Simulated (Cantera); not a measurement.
Feed: 1 mol Ti(NMe2)4, 0.26 mol NH3, 17 mol N2, equilibrated at 1025 K and 1100 Pa.

Equilibrium computed with Cantera from the NASA thermochemical tables; the gas is ideal and each condensed phase is pure. Candidate condensed phases: C, C6H6, C7H8, C8H18, Ti, TiC, TiN; 93 gas species. The feed counts by its element totals alone. TiN: taken at fixed stoichiometry. Kinetics and transport are ignored.

Base state: N2 0.601, H2 0.399, CH4 0.000129 (mole fractions); condensed: C(graphite) + TiN(s).

What changes in the equilibrium state with this change: temperature from 1025 K to 2073.15 K?


| species | before | after |
|---|---|---|
| N2 | 0.601 | 0.597 |
| H2 | 0.399 | 0.377 |
| H | 2.62e-8 | 0.0154 |
| HCN | 3.76e-6 | 0.00924 |
| C2H2 (acetylene) | <1e-9 | 0.000462 |
| HNC | 6.63e-9 | 0.000597 |
| CN | <1e-9 | 1.04e-5 |
| CH4 | 0.000129 | 5.50e-7 |
| C(graphite), mol | 8.00 | 6.66 |
| TiN(s), mol | 1.00 | 0 |
| TiC(s), mol | 0 | 1.000 |
TiC: taken at fixed stoichiometry.
